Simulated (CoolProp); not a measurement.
A simple Rankine cycle with acetone: condensing at 330.15 K, boiler at 0.78 MPa, turbine inlet 444.6 K, turbine efficiency 0.8, pump efficiency 0.6, no recuperator. Each further row changes one setting.

Computed with CoolProp (reference Helmholtz-energy equation of state, Lemmon 2006). It is a short technical equation, of lower accuracy than the large ones.

```
case                             thermal efficiency (%)  net work (kJ/kg)  heat in (kJ/kg)  turbine exit temperature (K)  volume ratio over the turbine
-------------------------------  ----------------------  ----------------  ---------------  ----------------------------  -----------------------------
as stated                                           ___              85.1              660                         377.6                           6.96
turbine inlet 464.6 K                              13.0              90.6              699                         398.5                           6.92
condensing temperature 322.15 K                    14.2              96.2              678                           ___                           9.06
boiler pressure 0.546 MPa                          10.9               ___              670                         391.1                            ___
turbine efficiency 0.7                             11.3              74.3              660                         384.4                            ___
```

Fill in the missing entries.


- as stated, thermal efficiency (%): 12.9
- condensing temperature 322.15 K, turbine exit temperature (K): 369.5
- boiler pressure 0.546 MPa, net work (kJ/kg): 73.1
- boiler pressure 0.546 MPa, volume ratio over the turbine: 4.87
- turbine efficiency 0.7, volume ratio over the turbine: 7.10
